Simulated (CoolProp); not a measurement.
The fluid at 298.15 K and 1.42 MPa is throttled through a valve to 0.831 MPa with no heat exchange. The same conditions are run with several fluids, on thermodynamics alone (safety and materials aside).

Values from CoolProp's reference Helmholtz-energy equation of state of each fluid (nitrogen: Span 2000; CF4 (R14): Platzer 1990; methane: Setzmann 1991; ethane: Bücker 2006; CHF3 (R23): Penoncello 2003). The equations of Platzer and Polt are older, rougher fits.

Q: Rank nitrogen, CF4 (R14), methane, ethane, CHF3 (R23) by temperature change (K), highest first.

A: nitrogen (-1.2), methane (-2.6), CF4 (R14) (-3.3), ethane (-7.1), CHF3 (R23) (-8.0)

| fluid | final density (kg/m³) |
|---|---|
| nitrogen | 9.44 |
| CF4 (R14) | 30.8 |
| methane | 5.51 |
| ethane | 11.1 |
| CHF3 (R23) | 26.0 |
